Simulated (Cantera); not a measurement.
A closed system holds: 1 mol Si3N4, 0.08 mol N2O, a varied amount of N2, 0.015 mol CO2, equilibrated at 1 atm.

These are equilibrium values from Cantera (NASA tables, ideal gas, pure condensed phases), not measurements of a reactor. Candidate condensed phases: C, Si, SiC, SiO2, Si2N2O, Si3N4; 34 gas species. Mutual solubility and eutectic melting of coexisting phases are not modelled. Kinetics and transport are ignored.

**Question.** What condenses at these points (T in °C, n(N2) in mol): (1602, 8.4); (1902, 18); (1902, 790); (1677, 38); (1452, 790); (1752, 790); (1302, 18); (1527, 1.8)?

**Answer.** 
```tsv
T (°C)	n(N2) in mol	condensed phases	Si condensed (%)
1602	8.4	Si2N2O + Si3N4	99.9
1902	18	Si	96.5
1902	790	Si	84.4
1677	38	Si2N2O + Si3N4	98.4
1452	790	Si2N2O + Si3N4	99.7
1752	790	Si3N4	96.0
1302	18	C + Si2N2O + Si3N4	100.0
1527	1.8	SiC + Si2N2O + Si3N4	100.0
```
